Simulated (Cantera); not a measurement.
Input: 1 mol Si, 8.8 mol HBr, equilibrated at 1473 K and 13.3 mbar.

Cantera equilibrium calculation (NASA polynomials, part measured and part estimated; ideal gas, pure solids and liquids). Candidate condensed phases: Br₂, Si; 19 gas species. The tables' values for SiBr₃ are old estimates; treat these amounts as uncertain. Rates play no part.

Base state: HBr 0.703, H₂ 0.159, SiBr₂ 0.0788, SiBr₄ 0.0268, Br 0.0216, SiBr₃ 0.0101, SiHBr₃ 0.000355, Br₂ 9.29e-5 (mole fractions); condensed: gas only.

Question: What changes in the equilibrium state with this change: 0.0096 mol H₂O added?

Answer: 
| species | before | after |
|---|---|---|
| HBr | 0.703 | 0.704 |
| H₂ | 0.159 | 0.158 |
| SiBr₂ | 0.0788 | 0.0777 |
| SiO | 0 | 0.00111 |
| SiBr₃ | 0.0101 | 0.00998 |
| SiBr₄ | 0.0268 | 0.0266 |
| Br | 0.0216 | 0.0216 |
| SiHBr₃ | 0.000355 | 0.000351 |
| Br₂ | 9.29e-5 | 9.34e-5 |
| H | 4.37e-5 | 4.36e-5 |
Further candidate phases: H₂O, SiO₂.
